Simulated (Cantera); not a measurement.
What does this Cantera script print?

```python
import numpy as np
import cantera as ct

gas_names = """
    OH H2
""".split()
cond_names = """
    Nb(cr) Nb(L) NbO(s) NbO(L)
""".split()


# ... load() reads the species with a 1 bar reference pressure and builds the phases ...
species = {s.name: s for s in load("nasa_gas.yaml", gas_names) + load("nasa_condensed.yaml", cond_names)}
# Each term lists the table entries of one substance; the one whose range holds T is used.
reactions = {
    '2 OH(g) + 2 Nb = H2(g) + 2 NbO':
        [(-2, ['OH']), (-2, ['Nb(cr)', 'Nb(L)']), (1, ['H2']), (2, ['NbO(s)', 'NbO(L)'])],
}


def pick(names, T):
    return next(species[n] for n in names if species[n].thermo.min_temp <= T <= species[n].thermo.max_temp)


results = []
for label, terms in reactions.items():
    print(label)
    print("     T/K   dH/kJ  dS/(J/K)   dG/kJ   log10 K")
    for T in [300, 873, 923, 973, 1023, 1073, 1123, 1173, 1223, 1273]:
        used = [(nu, pick(names, T)) for nu, names in terms]
        dH = sum(nu * s.thermo.h(T) for nu, s in used) / 1e6
        dS = sum(nu * s.thermo.s(T) for nu, s in used) / 1e3
        dG = dH - T * dS / 1e3
        logK = -dG * 1e6 / (ct.gas_constant * T * np.log(10))
        results.append((label, T, dH, dS, dG, logK, [s.name for _, s in used]))
        print(f"{T:8g} {dH:8.1f} {dS:8.1f} {dG:8.1f} {logK:8.2f}")
```

Output:

```
2 OH(g) + 2 Nb = H2(g) + 2 NbO
     T/K   dH/kJ  dS/(J/K)   dG/kJ   log10 K
     300   -918.0   -217.6   -852.7   148.47
     873   -911.8   -207.2   -730.9    43.73
     923   -911.0   -206.4   -720.6    40.78
     973   -910.3   -205.6   -710.3    38.13
    1023   -909.5   -204.8   -700.0    35.74
    1073   -908.7   -204.0   -689.8    33.58
    1123   -907.9   -203.2   -679.6    31.61
    1173   -907.0   -202.5   -669.5    29.81
    1223   -906.2   -201.8   -659.4    28.16
    1273   -905.3   -201.1   -649.3    26.64
```

Cantera with NASA thermochemical tables; ideal gases at 1 bar, condensed phases pure. NbO: taken at fixed stoichiometry. Condensed species are held in their standard states even where they would react or evaporate.
